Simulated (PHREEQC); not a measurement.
0.54 mol of Quartz (SiO2) reacts with 1 kg of water at 40 °C by the database's rate law, with 10 m² per mol, salt factor 1. Oxygen is held at 0.21 atm. The system is closed to CO2. No other solid was allowed to form.

Base run: PHREEQC, ion-association model, phreeqc.dat. Each further column changes one thing. The table gives pH.

| time (s) | base | surface area ten times larger | temperature from 40 to 55 °C |
|---|---|---|---|
| 187500 | 6.77 | 6.76 | 6.57 |
| 562500 | 6.77 | 6.76 | 6.57 |
| 750000 | 6.77 | 6.76 | 6.57 |
| 1120000 | 6.77 | 6.75 | 6.56 |
| 1500000 | 6.77 | 6.75 | 6.56 |
| 1690000 | 6.76 | 6.75 | 6.56 |
| 2060000 | 6.76 | 6.75 | 6.56 |
| 2440000 | 6.76 | 6.74 | 6.56 |
| 2620000 | 6.76 | 6.74 | 6.56 |
| 3000000 | 6.76 | 6.74 | 6.56 |

Constants without temperature data keep their 25 °C values here.
